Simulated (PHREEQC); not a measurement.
Predominance of As at 25 °C: total As 7e-06 mol/kgw, in an inert sodium salt; pH is set by adding NaOH or an inert acid, and the ionic strength runs from 0.10 to 0.24 mol/kgw over the map. No CO2 enters from the air. The second axis is pe, inside the stability field of water, with full redox equilibrium. Solids allowed: Arsenolite, As_native. Others were left out.  Each point names the form that holds most of the As.

Model: ion-association model, wateq4f.dat, run in PHREEQC.

Problem. Which form predominates at each of these points? (1) pH 13, pe 2 (Eh 0.12 V); (2) pH 5, pe 9 (Eh 0.53 V); (3) pH 4, pe 13 (Eh 0.77 V); (4) pH 1, pe 16 (Eh 0.95 V); (5) pH 1, pe 0 (Eh 0.00 V); (6) pH 1, pe 17 (Eh 1.01 V); (7) pH 7, pe -2 (Eh -0.12 V).

Solution. (1) AsO4-3; (2) H2AsO4-; (3) H2AsO4-; (4) H3AsO4 (aq); (5) As_native (solid); (6) H3AsO4 (aq); (7) H3AsO3 (aq).

Phases and species missing from the database can't appear, and slow reactions may keep a real system off this map.
